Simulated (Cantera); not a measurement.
A Cantera script and what it prints.

```python
import numpy as np
import cantera as ct

gas_names = """
    C CF CF2 CF3 CF4 CH CHF3 CH2 CH2F2 CH3 CH3F CH4 C2 C2F2 C2F4 C2H C2HF C2H2,acetylene C2H2,vinylidene
    C2H3,vinyl C2H4 C2H5 C2H6 C3 C3H3,propargyl C3H4,allene C3H4,propyne C3H4,cyclo- C3H5,allyl
    C3H6,propylene C3H6,cyclo- C3H7,n-propyl C3H7,i-propyl C3H8 C4 C4H2 C4H4,1,3-cyclo- C4H6,butadiene
    C4H6,2-butyne C4H6,cyclo- C4H8,1-butene C4H8,cis2-buten C4H8,tr2-butene C4H8,isobutene C4H8,cyclo-
    C4H9,n-butyl C4H9,i-butyl C4H9,s-butyl C4H9,t-butyl C4H10,isobutane C4H10,n-butane C5 C5H6,1,3cyclo-
    C5H8,cyclo- C5H10,1-pentene C5H10,cyclo- C5H11,pentyl C5H11,t-pentyl C5H12,n-pentane C5H12,i-pentane
    CH3C(CH3)2CH3 C6H2 C6H5,phenyl C6H6 C6H10,cyclo- C6H12,1-hexene C6H12,cyclo- C6H13,n-hexyl
    C7H7,benzyl C7H8 C7H14,1-heptene C7H15,n-heptyl C7H16,n-heptane C8H8,styrene C8H10,ethylbenz
    C8H16,1-octene C8H17,n-octyl C8H18,isooctane C8H18,n-octane C9H19,n-nonyl C10H8,naphthale
    C10H21,n-decyl C12H9,o-bipheny C12H10,bipheny F F2 H HF H2 H2F2 H3F3 H4F4 H5F5 H6F6 H7F7 Si SiC SiC2
    SiC4H12 SiF SiF2 SiF3 SiF4 SiH SiHF3 SiH2 SiH2F2 SiH3 SiH3F SiH4 Si2 Si2C Si3
""".split()
cond_names = """
    C(gr) C6H6(L) C7H8(L) C8H18(L),n-octa Si(cr) Si(L) SiC(b)
""".split()


def load(file, names, dense=False):
    # The tables refer to 1 bar. Condensed volumes are neglected.
    table = {s.name: s for s in ct.Species.list_from_file(file)}
    out = []
    for n in names:
        d = dict(table[n].input_data)
        d["thermo"] = dict(d["thermo"], **{"reference-pressure": 1e5})
        if dense:
            d["equation-of-state"] = {"model": "constant-volume", "density": "1e6 g/cm^3"}
        out.append(ct.Species.from_dict(d))
    return out


gas = ct.Solution(thermo="ideal-gas", species=load("nasa_gas.yaml", gas_names))
cond = {s.name: ct.Solution(thermo="fixed-stoichiometry", species=[s], name=s.name)
        for s in load("nasa_condensed.yaml", cond_names, dense=True)}
atoms = {
    'C2F6': {'C': 2, 'F': 6},
    'Si': {'Si': 1},
    'H2': {'H': 2},
}
top_T = {'C(gr)': 4500, 'SiC(b)': 3050}  # K; cautious upper limits of use, not melting points


def equilibrate(T, P, feed):
    n = {}
    for name, mol in feed.items():
        for a, k in atoms[name].items():
            n[a] = n.get(a, 0.0) + k * mol
    gas.TPX = T, P, n
    mass = sum(n.values()) * gas.mean_molecular_weight
    gas.equilibrate("TP")
    valid = [c for c in cond.values() if c.min_temp <= T <= top_T.get(c.name, c.max_temp)]
    mix = ct.Mixture([(gas, mass / gas.mean_molecular_weight)] + [(c, 0.0) for c in valid])
    mix.T, mix.P = T, P
    mix.equilibrate("TP", solver="vcs", rtol=1e-11, max_steps=5000)
    return mix


results = []
feed = {'C2F6': 1, 'Si': 0.34, 'H2': 1.9}  # mol
P = 610  # Pa
for T in [1223, 1323, 1423, 1523, 1623, 1723, 1823, 1923]:
    mix = equilibrate(T, P, feed)
    results.append((T, P, feed, dict(zip(mix.species_names, mix.species_moles))))

top = {s: max(r[3][s] / sum(r[3][g] for g in gas_names) for r in results) for s in gas_names}
cols = sorted((s for s in top if top[s] > 1e-05), key=lambda s: -top[s])[:5]
seen = [c for c in cond_names if any(r[3].get(c, 0) > 1e-12 for r in results)]
print("log10 of partial pressures in bar; condensed amounts in mol")
print(f"{'T/K':>10s}" + "".join(f"{s[:9]:>10s}" for s in cols + seen))
for T, P, feed, n in results:
    ng = sum(n[g] for g in gas_names)
    print(f"{T:10.4g}" + "".join(f"{np.log10(max(n[s] / ng * P / 1e5, 1e-99)):10.3f}" for s in cols)
          + "".join(f"{n.get(c, 0):10.4g}" for c in seen))
```

Result:

```
log10 of partial pressures in bar; condensed amounts in mol
       T/K        HF      SiF4       CF4       CF2         F     C(gr)
      1223    -2.273    -3.322    -3.531    -8.346    -9.083      1.79
      1323    -2.273    -3.322    -3.531    -7.439    -8.062      1.79
      1423    -2.273    -3.322    -3.531    -6.662    -7.184      1.79
      1523    -2.273    -3.322    -3.532    -5.988    -6.422      1.79
      1623    -2.274    -3.322    -3.535    -5.401    -5.753     1.789
      1723    -2.274    -3.323    -3.545    -4.886    -5.164     1.786
      1823    -2.276    -3.324    -3.572    -4.439    -4.644     1.781
      1923    -2.280    -3.328    -3.642    -4.062    -4.189      1.77
```

Equilibrium computed with Cantera from the NASA thermochemical tables; the gas is ideal and each condensed phase is pure. The feed counts by its element totals alone. Gases not in the tables: C2F6 and larger saturated fluorocarbons.
